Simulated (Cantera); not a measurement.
Predominance diagram of Sr at 1650 K against the partial pressures of O2 and F2 (log10, bar). Cantera with NASA thermochemical tables; ideal gases at 1 bar, condensed phases pure. Candidates: Sr(l), SrF2(s), SrO(s). Only these pure phases compete in this equilibrium. Not in the tables: the peroxide, oxide halides.

```
log p(F2) \ log p(O2)
        columns: -14, -13.2, -12.4, -11.5, -10.7, -9.9, -9.1, -8.2, -7.4, -6.6, -5.8, -4.9, -4.1, -3.3, -2.5, -1.6, -0.8, 0
      1  A A A A A A A A A A A A A A A A A A
     -1  B B B B B B B B B B B B B B B B B B
     -3  B B B B B B B B B B B B B B B B B B
     -5  B B B B B B B B B B B B B B B B B B
     -7  B B B B B B B B B B B B B B B B B B
     -9  B B B B B B B B B B B B B B B B B B
    -11  B B B B B B B B B B B B B B B B B B
    -13  B B B B B B B B B B B B B B B B B B
    -15  B B B B B B B B B B B B B B B B B B
    -17  B B B B B B B B B B B B B B B B C C
    -19  B B B B B B B B B B B C C C C C C C
    -21  B B B B B B C C C C C C C C C C C C
```

A: out of reach (another gas would pass 10 bar, or a non-metal would condense); B: SrF2(s); C: SrO(s).
